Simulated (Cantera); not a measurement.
# Gas-phase reforming

A perfectly stirred reactor is fed with 47.9 % CH4, 47.9 % CO2, 4.17 % H2O, at 24.0 bar; it is held at 1550 K, and followed from long to short residence time.

Computed with Cantera and GRI-Mech 3.0 (53 species, 325 reactions). The pressure lies above the range GRI-Mech 3.0 was tuned for (to about 10 atm).

```csv
τ (s),x CH4,x CO2,x O2,x O,x OH,x CH2CO,x H2O2
0.43,0.165,0.157,<1e-12,<1e-12,1.04e-7,3.09e-5,<1e-12
0.14,0.185,0.209,<1e-12,<1e-12,1.04e-7,3.61e-5,<1e-12
0.046,0.249,0.299,<1e-12,<1e-12,7.25e-8,2.27e-5,<1e-12
0.015,0.344,0.400,1.10e-12,<1e-12,3.82e-8,7.40e-6,<1e-12
0.0048,0.418,0.455,1.06e-12,<1e-12,2.33e-8,1.75e-6,<1e-12
0.0016,0.456,0.473,<1e-12,<1e-12,1.85e-8,2.63e-7,<1e-12
0.00051,0.472,0.478,<1e-12,<1e-12,1.55e-8,1.45e-8,<1e-12
0.00017,0.477,0.479,<1e-12,<1e-12,1.26e-8,5.85e-10,<1e-12
```
x: mole fraction; the columns are a selection and need not sum to one.
